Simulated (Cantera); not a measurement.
Charge: 1 mol Fe2O3, a varied amount of H2S, 0.26 mol H2O, equilibrated at 9500 Pa.

Equilibrium computed with Cantera from the NASA thermochemical tables; the gas is ideal and each condensed phase is pure. Candidate condensed phases: Fe, FeO, Fe(OH)2, Fe(OH)3, FeS, FeSO4, FeS2, Fe2O3, Fe2(SO4)3, Fe3O4, H2O, H2SO4, S; 22 gas species. Metal and sulfide melt together well below either melting point, which pure phases cannot show. Mutual solubility and eutectic melting of coexisting phases are not modelled. The tables' stoichiometric FeO is somewhat more stable than real wüstite, so its field is too wide. FeO, FeS: taken at fixed stoichiometry. Kinetics and transport are ignored.

Task: What condenses at these points (T in K, n(H2S) in mol): (1600, 0.49); (1250, 0.66); (1250, 0.49); (1600, 1.2); (1300, 1.6); (1300, 2.1)?

Result: 
```
T (K)  n(H2S) in mol  condensed phases  Fe condensed (%)
-----  -------------  ----------------  ----------------
1600            0.49               FeO             100.0
1250            0.66       FeS + Fe3O4             100.0
1250            0.49       FeS + Fe3O4             100.0
1600             1.2         FeO + FeS             100.0
1300             1.6         FeO + FeS             100.0
1300             2.1         FeO + FeS             100.0
```
